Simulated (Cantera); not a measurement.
What does this Cantera script print?

```python
import numpy as np
import cantera as ct

gas_names = [...]  # 118 gases of nasa_gas.yaml made of C, Cl, F, H
cond_names = """
    C(gr) C6H6(L) C7H8(L) C8H18(L),n-octa
""".split()


# ... load() reads the species with a 1 bar reference pressure and builds the phases ...
atoms = {
    'CH3Cl': {'C': 1, 'H': 3, 'CL': 1},
    'F2': {'F': 2},
}
top_T = {'C(gr)': 4500}  # K; cautious upper limits of use, not melting points


# ... equilibrate(T, P, feed) seeds the gas with the atoms and calls Mixture.equilibrate('TP', solver="vcs", rtol=1e-11, max_steps=5000) ...
results = []
feed = {'CH3Cl': 1, 'F2': 0.23}  # mol
T = 3050  # K
P = 32000  # Pa
mix = equilibrate(T, P, feed)
results.append((T, P, feed, dict(zip(mix.species_names, mix.species_moles))))
x = sorted(zip(gas.X, gas.species_names), reverse=True)
print(f"T = {T:g} K  P = {P:g} Pa  gas = {mix.phase_moles(0):.4g} mol")
print("   x: " + "  ".join(f"{s} {v:.3e}" for v, s in x if v > 1e-06))
print("   condensed (mol): " + ("  ".join(f"{mix.phase(i).name} {mix.phase_moles(i):.4g}"
      for i in range(1, mix.n_phases) if mix.phase_moles(i) > 1e-12) or "none"))
```

Output:

```
T = 3050 K  P = 32000 Pa  gas = 2.604 mol
   x: HCL 2.666e-01  H2 2.530e-01  HF 1.758e-01  H 1.633e-01  CL 1.168e-01  C2H2,acetylene 1.815e-02  C2H 2.160e-03  C3 1.646e-03  F 7.677e-04  C4H2 5.435e-04  C2HCL 4.538e-04  C 2.529e-04  C2 1.689e-04  CF 9.834e-05  C2H2,vinylidene 6.410e-05  CL2 4.030e-05  C5 3.497e-05  CH 2.980e-05  CH2 2.317e-05  C6H2 1.729e-05  CH3 1.531e-05  CCL 1.031e-05  C2HF 9.624e-06  C4 6.404e-06  CHCL 3.771e-06  C3H3,propargyl 2.557e-06  C2CL2 2.028e-06  C2H3,vinyl 1.635e-06  CH4 1.517e-06
   condensed (mol): C(gr) 0.8701
```

Equilibrium computed with Cantera from the NASA thermochemical tables; the gas is ideal and each condensed phase is pure. The tables' values for CCl are old estimates; treat these amounts as uncertain.
